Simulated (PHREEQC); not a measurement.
PHREEQC input (Pitzer model, pitzer.dat):

```
SOLUTION 1
  temp 25
  units mg/kgw
  pH 3.4
  Na 2250
  K 120
  Ca 102
  Mg 42.3
  Cl 93.4
  S(6) 5670 as SO4
  Sr 26.8
  B 13.9
END
```

Output (species under 1e-08 mol/kgw left out):

```
Initial solution 1.

-----------------------------Solution composition------------------------------

	Elements           Molality       Moles

	B                 1.286e-03   1.286e-03
	Ca                2.545e-03   2.545e-03
	Cl                2.634e-03   2.634e-03
	K                 3.069e-03   3.069e-03
	Mg                1.740e-03   1.740e-03
	Na                9.787e-02   9.787e-02
	S(6)              5.902e-02   5.902e-02
	Sr                3.059e-04   3.059e-04

----------------------------Description of solution----------------------------

                                       pH  =   3.400
                                       pe  =   4.000
    Specific Conductance (µS/cm,  25°C)  = 10703
                        Density (g/cm³)  =   1.00447
                               Volume (L)  =   1.00390
                        Activity of water  =   0.998
                 Ionic strength (mol/kgw)  =   1.781e-01
                       Mass of water (kg)  =   1.000e+00
                 Total alkalinity (eq/kg)  =  -1.382e-03
                       Temperature (°C)  =  25.00
                  Electrical balance (eq)  =  -9.178e-03
 Percent error, 100*(Cat-|An|)/(Cat+|An|)  =  -3.98
                               Iterations  =   9
                         Gamma iterations  =   3
                      Osmotic coefficient  =   0.80458
                         Density of water  =   0.99704
                                  Total H  = 1.110177e+02
                                  Total O  = 5.574617e+01

----------------------------Distribution of species----------------------------

                                                    MacInnes  MacInnes
                                MacInnes       Log       Log       Log    mole V
   Species          Molality    Activity  Molality  Activity     Gamma  cm³/mol

   H+              5.918e-04   3.981e-04    -3.228    -3.400    -0.172      0.00
   H2O             5.551e+01   9.976e-01     1.744    -0.001     0.000     18.07
B             1.286e-03
   B(OH)3          1.286e-03   1.264e-03    -2.891    -2.898    -0.007     39.23
Ca            2.545e-03
   Ca+2            2.545e-03   4.025e-04    -2.594    -3.395    -0.801    -17.25
Cl            2.634e-03
   Cl-             2.634e-03   1.911e-03    -2.579    -2.719    -0.139     18.44
K             3.069e-03
   K+              3.069e-03   2.147e-03    -2.513    -2.668    -0.155      9.32
Mg            1.740e-03
   Mg+2            1.740e-03   3.504e-04    -2.759    -3.455    -0.696    -20.96
Na            9.787e-02
   Na+             9.787e-02   6.962e-02    -1.009    -1.157    -0.148     -0.96
S(6)          5.902e-02
   SO4-2           5.823e-02   1.521e-02    -1.235    -1.818    -0.583     16.37
   HSO4-           7.902e-04   5.770e-04    -3.102    -3.239    -0.137     40.63
Sr            3.059e-04
   Sr+2            3.059e-04   4.982e-05    -3.514    -4.303    -0.788    -16.98

------------------------------Saturation indices-------------------------------

  Phase               SI** log IAP   log K(298 K,   1 atm)

  Arcanite         -5.27     -7.15   -1.88  K2SO4
  Bischofite      -13.49     -8.90    4.59  MgCl2:6H2O
  Borax           -19.58     -7.11   12.46  Na2(B4O5(OH)4):8H2O
  Boric_acid,s     -2.87     -2.90   -0.03  B(OH)3
  Brucite         -13.77    -24.65  -10.88  Mg(OH)2
  Carnallite      -18.71    -14.29    4.42  KMgCl3:6H2O
  Celestite         0.54     -6.12   -6.66  SrSO4
  Epsomite         -3.43     -5.28   -1.85  MgSO4:7H2O
  Glaserite        -8.99    -12.80   -3.80  NaK3(SO4)2
  Glauberite       -4.00     -9.35   -5.35  Na2Ca(SO4)2
  Goergeyite       -3.85    -33.22  -29.37  K2Ca5(SO4)6H2O
  Gypsum           -0.61     -5.22   -4.60  CaSO4:2H2O
  H2O(g)           -1.50     -0.00    1.50  H2O
  Halite           -5.46     -3.88    1.58  NaCl
  Hexahydrite      -3.71     -5.28   -1.57  MgSO4:6H2O
  K2B4O7:4H2O     -24.03    -10.13   13.91  K2B4O7:4H2O
  Kainite         -10.47    -10.66   -0.19  KMgClSO4:3H2O
  KB5O8:4H2O      -18.43    -13.76    4.67  KB5O8:4H2O
  Kieserite        -5.01     -5.27   -0.27  MgSO4:H2O
  Leonhardite      -4.39     -5.28   -0.89  MgSO4:4H2O
  Leonite          -8.45    -12.43   -3.98  K2Mg(SO4)2:4H2O
  MgCl2_2H2O      -23.45     -8.89   14.56  MgCl2:2H2O
  MgCl2_4H2O      -15.88     -8.90    6.98  MgCl2:4H2O
  Mirabilite       -2.90     -4.14   -1.24  Na2SO4:10H2O
  Misenite        -43.66    -54.47  -10.81  K8H6(SO4)7
  NaB5O8:5H2O     -18.14    -12.25    5.89  NaB5O8:5H2O
  NaBO2:4H2O      -10.23     -0.66    9.57  NaBO2:4H2O
  Pentahydrite     -3.99     -5.28   -1.28  MgSO4:5H2O
  Polyhalite       -9.11    -22.86  -13.74  K2MgCa2(SO4)4:2H2O
  Portlandite     -19.40    -24.59   -5.19  Ca(OH)2
  Schoenite        -8.11    -12.43   -4.33  K2Mg(SO4)2:6H2O
  Sylvite          -6.29     -5.39    0.90  KCl
  Syngenite        -5.94    -12.37   -6.43  K2Ca(SO4)2:H2O
  Thenardite       -3.83     -4.13   -0.30  Na2SO4

**For a gas, SI = log10(fugacity). Fugacity = pressure * phi / 1 atm.
  For ideal gases, phi = 1.
```

This is a speciation only: nothing precipitates in the calculation. The solution is supersaturated, for example in Celestite, so a real one may precipitate; this is no full list. Complexes and solids missing from the database can't appear. Rows of some solids may be left out of the saturation table. The pe isn't typed and stays at its default of 4, so the indices of metals, sulfur and redox gases mean little.
